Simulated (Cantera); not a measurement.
CO + NH3 (carbon deposition, reforming and gasification)

Feed: 1 mol CO, 0.08 mol NH3, held at 2198 K and 26.0 mbar.

Equilibrium computed with Cantera from the NASA thermochemical tables; the gas is ideal and each condensed phase is pure. Candidate condensed phases: C, C6H6, C7H8, C8H18, H2O; 136 gas species. Rates play no part.

```
Quantity                                   Result
--------------------------------------  ---------
x(CO)                                       0.857
x(H2)                                      0.0975
x(N2)                                      0.0343
x(H)                                       0.0108
x(HCN)                                    2.31e-5
x(CO2)                                    1.56e-5
x(H2O)                                    9.35e-6
x(HNC)                                    1.82e-6
gas amount                              1.166 mol
log10 activity of C(graphite) (absent)      -1.87
```
